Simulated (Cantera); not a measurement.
# Reactions in the system H-N-O-V

Standard-state values (1 bar) from the NASA 1993 polynomials, evaluated with Cantera. Values are per mole of reaction as written; species without (g) are pure solids or liquids, kept so even where they would boil at 1 bar. VN, VO: taken at fixed stoichiometry.

2 N2O(g) + 2 VN = 2 VO + 3 N2(g)

```tsv
T (K)	ΔH° (kJ)	ΔS° (J/K)	ΔG° (kJ)	log10 K
300	-592.4	138.5	-634.0	110.38
750	-588.4	148.4	-699.7	48.73
850	-588.3	148.6	-714.6	43.91
950	-588.1	148.7	-729.4	40.11
1050	-588.0	148.8	-744.3	37.03
1150	-587.8	149.0	-759.2	34.48
1250	-587.6	149.2	-774.1	32.35
1350	-587.3	149.5	-789.0	30.53
```

VO + H2O(g) = H2O2(g) + V

```tsv
T (K)	ΔH° (kJ)	ΔS° (J/K)	ΔG° (kJ)	log10 K
300	537.3	35.5	526.6	-91.69
750	532.8	26.2	513.2	-35.74
850	532.0	25.1	510.6	-31.38
950	531.1	24.1	508.2	-27.94
1050	530.1	23.2	505.8	-25.16
1150	529.2	22.3	503.5	-22.87
1250	528.1	21.4	501.3	-20.95
1350	527.1	20.6	499.2	-19.32
```

H(g) + 2 OH(g) + VN = NH3(g) + VO2(g)

```csv
T (K),ΔH° (kJ),ΔS° (J/K),ΔG° (kJ),log10 K
300,-358.2,-61.7,-339.7,59.14
750,-373.1,-92.8,-303.4,21.13
850,-375.7,-96.1,-294.0,18.07
950,-378.2,-98.9,-284.2,15.63
1050,-380.6,-101.3,-274.2,13.64
1150,-382.9,-103.4,-264.0,11.99
1250,-385.2,-105.3,-253.5,10.59
1350,-387.5,-107.1,-242.9,9.40
```
